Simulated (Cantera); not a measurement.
A perfectly stirred reactor is fed with CH₄ : CO₂ = 1 : 1 (molar parts), at 18000 Torr; it is held at 1550 K, and followed from long to short residence time.

Cantera simulation using GRI-Mech 3.0 (53 species, 325 reactions); the numbers are that mechanism's predictions, not measurements. The pressure lies above the range GRI-Mech 3.0 was tuned for (to about 10 atm).

x: mole fraction; the columns are a selection and need not sum to one.

```json
[
 {"τ (s)": "0.43", "x CH₄": "0.167", "x CO₂": "0.155", "x O₂": "<1e-12", "x O": "<1e-12", "x OH": "9.54e-8", "x CH₂CO": "3.19e-5", "x H₂O₂": "<1e-12"},
 {"τ (s)": "0.14", "x CH₄": "0.189", "x CO₂": "0.211", "x O₂": "<1e-12", "x O": "<1e-12", "x OH": "9.31e-8", "x CH₂CO": "3.61e-5", "x H₂O₂": "<1e-12"},
 {"τ (s)": "0.046", "x CH₄": "0.258", "x CO₂": "0.308", "x O₂": "<1e-12", "x O": "<1e-12", "x OH": "5.94e-8", "x CH₂CO": "2.09e-5", "x H₂O₂": "<1e-12"},
 {"τ (s)": "0.015", "x CH₄": "(withheld)", "x CO₂": "(withheld)", "x O₂": "<1e-12", "x O": "<1e-12", "x OH": "(withheld)", "x CH₂CO": "(withheld)", "x H₂O₂": "<1e-12"},
 {"τ (s)": "0.0048", "x CH₄": "0.437", "x CO₂": "0.474", "x O₂": "<1e-12", "x O": "<1e-12", "x OH": "7.61e-9", "x CH₂CO": "9.36e-7", "x H₂O₂": "<1e-12"},
 {"τ (s)": "0.0016", "x CH₄": "0.476", "x CO₂": "0.494", "x O₂": "<1e-12", "x O": "<1e-12", "x OH": "(withheld)", "x CH₂CO": "(withheld)", "x H₂O₂": "<1e-12"},
 {"τ (s)": "0.00051", "x CH₄": "0.493", "x CO₂": "0.499", "x O₂": "<1e-12", "x O": "<1e-12", "x OH": "6.92e-10", "x CH₂CO": "6.48e-9", "x H₂O₂": "<1e-12"},
 {"τ (s)": "0.00017", "x CH₄": "0.498", "x CO₂": "0.500", "x O₂": "<1e-12", "x O": "<1e-12", "x OH": "2.99e-10", "x CH₂CO": "4.16e-10", "x H₂O₂": "<1e-12"}
]
```

### Question
Some entries are withheld; supply them.

### Answer

- 0.015, x CH₄: 0.359
- 0.015, x CO₂: 0.416
- 0.015, x OH: 2.36e-8
- 0.015, x CH₂CO: 5.64e-6
- 0.0016, x OH: 2.35e-9
- 0.0016, x CH₂CO: 1.02e-7
